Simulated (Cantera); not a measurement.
Standard-state values (1 bar) from the NASA 1993 polynomials, evaluated with Cantera. Values are per mole of reaction as written; species without (g) are pure solids or liquids, kept so even where they would boil at 1 bar. NbO: taken at fixed stoichiometry.

Between 300 and 2148 K, where is each reaction favourable under standard conditions?
- 2 NbO + NO2(g) → 2 NbO2 + N(g)
- H2O2(g) + 2 NbO → 2 NbO2(g) + H2(g)


- 2 NbO + NO2(g) → 2 NbO2 + N(g): ΔG° is -291 kJ at 300 K and -228 kJ at 2148 K; it stays negative (K > 1). ΔH° is -264 kJ and ΔS° -17 J/K at 2148 K.
- H2O2(g) + 2 NbO → 2 NbO2(g) + H2(g): ΔG° is 471 kJ at 300 K and -135 kJ at 2148 K; it changes sign between 1698 and 1848 K. ΔH° is 523 kJ and ΔS° 306 J/K at 2148 K.
